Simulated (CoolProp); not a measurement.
R1123 at 298.15 K and 1.4 MPa is throttled through a valve to 0.78 MPa with no heat exchange. Each further row changes one setting.

The numbers come from the reference Helmholtz-energy equation of state, Akasaka 2020 in CoolProp.

```json
[
 {"case": "as stated", "temperature change (K)": "-9.7", "final density (kg/m³)": "29.8"},
 {"case": "outlet pressure 0.234 MPa", "temperature change (K)": "-18.4", "final density (kg/m³)": "8.53"},
 {"case": "outlet pressure 1.01 MPa", "temperature change (K)": "-6.1", "final density (kg/m³)": "39.3"}
]
```
